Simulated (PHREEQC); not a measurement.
Predominance of As at 25 °C: total As 3e-05 mol/kgw, P 0.087, in an inert sodium salt; pH is set by adding NaOH or an inert acid, and the ionic strength runs from 0.27 to 0.80 mol/kgw over the map. No CO2 enters from the air. The second axis is pe, inside the stability field of water, with full redox equilibrium. Solids allowed: Arsenolite, As_native. Others were left out.  Each point names the form that holds most of the As.

The numbers come from PHREEQC with the ion-association model, wateq4f.dat.

**Question.** Which form predominates at each of these points? (1) pH 12, pe 0 (Eh 0.00 V); (2) pH 1, pe 0 (Eh 0.00 V); (3) pH 4, pe 14 (Eh 0.83 V); (4) pH 5, pe 6 (Eh 0.35 V); (5) pH 13, pe -4 (Eh -0.24 V); (6) pH 6, pe -1 (Eh -0.06 V).

**Answer.** (1) AsO4-3; (2) As_native (solid); (3) H2AsO4-; (4) H2AsO4-; (5) AsO4-3; (6) H3AsO3 (aq).

Phases and species missing from the database can't appear, and slow reactions may keep a real system off this map. H3PO4, which wateq4f.dat lacks, is added to it with the constant of phreeqc.dat.
